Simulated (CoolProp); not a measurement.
The fluid at 273.21 K and 0.101 MPa is throttled through a valve to 0.0124 MPa with no heat exchange. The same conditions are run with several fluids, on thermodynamics alone (safety and materials aside).

Model: reference Helmholtz-energy equation of state of each fluid (fluorine: de Reuck 1990; hydrogen chloride: Thol 2018; normal hydrogen: Leachman 2009; carbonyl sulfide: Lemmon 2006; R1123: Akasaka 2020), in CoolProp.

| fluid | temperature change (K) | final density (kg/m³) |
|---|---|---|
| fluorine | -0.2 | 0.208 |
| hydrogen chloride | -1.8 | 0.201 |
| normal hydrogen | +0.0 | 0.0110 |
| carbonyl sulfide | -2.3 | 0.331 |
| R1123 | -1.5 | 0.451 |
